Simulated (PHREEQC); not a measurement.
0.42 mol of Quartz (SiO2) reacts with 1 kg of water at 40 °C by the database's rate law, with 27 m² per mol, salt factor 1. Oxygen is held at 0.21 atm. CO2 from the air is kept out. Nothing may precipitate in this run.

Base run: PHREEQC, ion-association model, phreeqc.dat. Each further column changes one thing. The table gives dissolved Si (mol/kgw).

```
time (s)     base  surface area ten times larger  temperature from 40 to 55 °C
--------  -------  -----------------------------  ----------------------------
30000     3.93e-8                        3.93e-7                       1.91e-7
47500     6.23e-8                        6.21e-7                       3.02e-7
75400     9.88e-8                        9.85e-7                       4.79e-7
189000    2.48e-7                        2.46e-6                       1.20e-6
300000    3.93e-7                        3.89e-6                       1.90e-6
475000    6.21e-7                        6.11e-6                       3.01e-6
1190000   1.55e-6                        1.49e-5                       7.46e-6
1890000   2.46e-6                        2.31e-5                       1.18e-5
3000000   3.89e-6                        3.51e-5                       1.84e-5
4750000   6.11e-6                        5.21e-5                       2.86e-5
7540000   9.60e-6                        7.50e-5                       4.39e-5
1.89e7    2.31e-5                       0.000130                       9.66e-5
3.00e7    3.51e-5                       0.000153                      0.000136
```

Constants without temperature data keep their 25 °C values here.
